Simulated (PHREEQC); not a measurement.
## Brackish or sea water (model solution)

Model water analysis in mg/kgw, 85 °C, pH 6.54, pe -0.3: Na 1690; K 225; Ca 107; Mg 369; Cl 2880; S(6) as SO4 1540; Alkalinity as HCO3 13.5; B 3.25; Fe(2) 0.758; Li 0.109; Ba 2.75.

Cl is adjusted to close the charge balance.
Valence states are taken as typed.

The numbers come from PHREEQC with the ion-association model, wateq4f.dat.

Each row changes one thing in this solution. This is a speciation only: nothing precipitates in the calculation.

```tsv
case	ionic strength (mol/kgw)	Mg+2 (mol/kgw)	SO4-2 (mol/kgw)	MgSO4 (mol/kgw)	K+ (mol/kgw)	Ca+2 (mol/kgw)	SI of Gypsum (CaSO4:2H2O)	SI of Magnesite (MgCO3)
as made	0.119	0.00894	0.00785	0.00622	0.00554	0.00214	-1.00	-1.15
temperature from 85 to 30 °C at the same typed pH	0.129	0.0113	0.0102	0.00384	0.00561	0.00213	-0.99	-1.82
K from 225 to 450 mg/kgw	0.125	0.00908	0.00783	0.00608	0.0111	0.00215	-1.02	-1.15
Fe(2) from 0.758 to 1.52 mg/kgw	0.119	0.00894	0.00785	0.00622	0.00554	0.00214	-1.00	-1.15
all concentrations times 3 at the same typed pH	0.345	0.0253	0.0193	0.0203	0.0163	0.00628	-0.48	-0.43
```

Complexes and solids missing from the database can't appear. Some of these states are supersaturated (in Barite, for instance). Away from 25 °C the constants follow the database's enthalpies or fits; those with neither stay at their 25 °C values.
